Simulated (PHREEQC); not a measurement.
1.3 mol of Pyrite (FeS2) reacts with 1 kg of water holding 0.016 mol NaCl at 25 °C by the database's rate law, with log area -0.1 (m² per mol), exponents 0.67, 0.5 (O2) and -0.11 (H+). Oxygen is held at 0.21 atm. No CO2 enters from the air. Only these solids could form: Fe(OH)3(a), Halite.

Equilibrium calculation in PHREEQC: ion-association model, phreeqc.dat.

Q: Predict dissolved Fe (mol/kgw), dissolved S (mol/kgw) at time (s) = 525000, 612500, 656200.

A: 
```tsv
time (s)	dissolved Fe (mol/kgw)	dissolved S (mol/kgw)
525000	0.000149	0.000300
612500	0.000173	0.000345
656200	0.000184	0.000368
```
